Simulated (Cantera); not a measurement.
# Adiabatic ignition

An adiabatic, constant-volume homogeneous reactor starts with C2H4 : O2 : N2 = 1 : 8.11 : 30.5 (molar parts), at 1500 K and 101000 Pa.

Detailed kinetics in Cantera: GRI-Mech 3.0 (53 species, 325 reactions). GRI-Mech 3.0 was tuned for natural gas; its chemistry of ethylene as a main component is partial and can be far from experiment.

```json
[
 {"t (s)": "2.00e-6", "T (K)": "1500", "P (bar)": "1.01", "x C2H4": "0.0252", "x O2": "0.205", "x C2H": "<1e-12", "x H2O": "3.56e-10", "x HO2": "1.14e-9"},
 {"t (s)": "5.40e-6", "T (K)": "1500", "P (bar)": "1.01", "x C2H4": "0.0252", "x O2": "0.205", "x C2H": "<1e-12", "x H2O": "6.32e-9", "x HO2": "1.25e-8"},
 {"t (s)": "1.46e-5", "T (K)": "1500", "P (bar)": "1.01", "x C2H4": "0.0252", "x O2": "0.205", "x C2H": "<1e-12", "x H2O": "3.14e-7", "x HO2": "5.32e-7"},
 {"t (s)": "3.94e-5", "T (K)": "1585", "P (bar)": "1.08", "x C2H4": "0.0170", "x O2": "0.193", "x C2H": "2.80e-7", "x H2O": "0.00577", "x HO2": "0.000916"},
 {"t (s)": "0.000106", "T (K)": "2264", "P (bar)": "1.56", "x C2H4": "<1e-12", "x O2": "0.124", "x C2H": "<1e-12", "x H2O": "0.0396", "x HO2": "7.67e-6"},
 {"t (s)": "0.000287", "T (K)": "2456", "P (bar)": "1.67", "x C2H4": "<1e-12", "x O2": "0.126", "x C2H": "<1e-12", "x H2O": "0.0442", "x HO2": "6.33e-6"},
 {"t (s)": "0.000775", "T (K)": "2501", "P (bar)": "1.70", "x C2H4": "<1e-12", "x O2": "0.126", "x C2H": "<1e-12", "x H2O": "0.0455", "x HO2": "7.52e-6"},
 {"t (s)": "0.00209", "T (K)": "2498", "P (bar)": "1.70", "x C2H4": "<1e-12", "x O2": "0.125", "x C2H": "<1e-12", "x H2O": "0.0456", "x HO2": "7.43e-6"},
 {"t (s)": "0.00565", "T (K)": "2490", "P (bar)": "1.69", "x C2H4": "<1e-12", "x O2": "0.123", "x C2H": "<1e-12", "x H2O": "0.0457", "x HO2": "7.20e-6"},
 {"t (s)": "0.0152", "T (K)": "2478", "P (bar)": "1.68", "x C2H4": "<1e-12", "x O2": "0.120", "x C2H": "<1e-12", "x H2O": "0.0459", "x HO2": "6.87e-6"},
 {"t (s)": "0.0412", "T (K)": "2472", "P (bar)": "1.68", "x C2H4": "<1e-12", "x O2": "0.119", "x C2H": "<1e-12", "x H2O": "0.0460", "x HO2": "6.69e-6"},
 {"t (s)": "0.111", "T (K)": "2471", "P (bar)": "1.68", "x C2H4": "<1e-12", "x O2": "0.119", "x C2H": "<1e-12", "x H2O": "0.0460", "x HO2": "6.67e-6"},
 {"t (s)": "0.300", "T (K)": "2471", "P (bar)": "1.68", "x C2H4": "<1e-12", "x O2": "0.119", "x C2H": "<1e-12", "x H2O": "0.0460", "x HO2": "6.67e-6"}
]
```
x: mole fraction; the columns are a selection and need not sum to one.

```
Item                                                              Result
---------------------------------  -------------------------------------
time of steepest temperature rise                                45.3 µs
temperature at 0.300 s                                            2471 K
equilibrium temperature                                           2471 K
x(C2H4) at 0.300 s                 <1e-12 (gas-phase equilibrium <1e-12)
x(O2) at 0.300 s                     0.119 (gas-phase equilibrium 0.119)
x(C2H) at 0.300 s                  <1e-12 (gas-phase equilibrium <1e-12)
```
